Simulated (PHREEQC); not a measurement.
Synthetic water in mg/kgw, 25 °C, pH 6.95:

```tsv
constituent	mg/kgw
Na	1420
K	17.3
Ca	574
Mg	159
Cl	3690
S(6) as SO4	146
Alkalinity as HCO3	1.84
Br	123
Sr	34.1
Ba	2.75
```

Valence states are taken as typed.

Equilibrium calculation in PHREEQC: Pitzer model, pitzer.dat.

Precipitation was switched off in this run.

### Question
Estimate the specific conductance.

### Answer
specific conductance 10900 µS/cm.

### Question
In which forms is C present?

### Answer
HCO3- 83 %, CO2 17 % of the C.

Examples of supersaturated solids here: Barite. Others may be too. Complexes and solids missing from the database can't appear.
